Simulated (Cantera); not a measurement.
Standard-state values (1 bar) from the NASA 1993 polynomials, evaluated with Cantera. Values are per mole of reaction as written; species without (g) are pure solids or liquids, kept so even where they would boil at 1 bar.

NO2(g) + Zr → N(g) + ZrO2(g)

```csv
T (K),ΔH° (kJ),ΔS° (J/K),ΔG° (kJ),log10 K,condensed phases
1975,[?],[?],[?],[?],Zr(β)
2025,[?],[?],[?],[?],Zr(β)
2075,137.8,138.7,-150.0,3.78,Zr(β)
2125,137.0,138.3,-156.9,3.86,Zr(β)
2175,115.0,128.0,-163.3,3.92,Zr(l)
2225,113.9,127.5,-169.7,3.98,Zr(l)
2275,112.8,127.0,-176.1,4.04,Zr(l)
2325,[?],[?],[?],[?],Zr(l)
2375,110.5,126.0,-188.7,4.15,Zr(l)
2425,[?],[?],[?],[?],Zr(l)
```

**Question.** What belongs in the gaps?

**Answer.** 
- 1975, ΔH° (kJ): 139.3
- 1975, ΔS° (J/K): 139.4
- 1975, ΔG° (kJ): -136.1
- 1975, log10 K: 3.60
- 2025, ΔH° (kJ): 138.6
- 2025, ΔS° (J/K): 139.1
- 2025, ΔG° (kJ): -143.1
- 2025, log10 K: 3.69
- 2325, ΔH° (kJ): 111.7
- 2325, ΔS° (J/K): 126.5
- 2325, ΔG° (kJ): -182.4
- 2325, log10 K: 4.10
- 2425, ΔH° (kJ): 109.4
- 2425, ΔS° (J/K): 125.5
- 2425, ΔG° (kJ): -195.0
- 2425, log10 K: 4.20
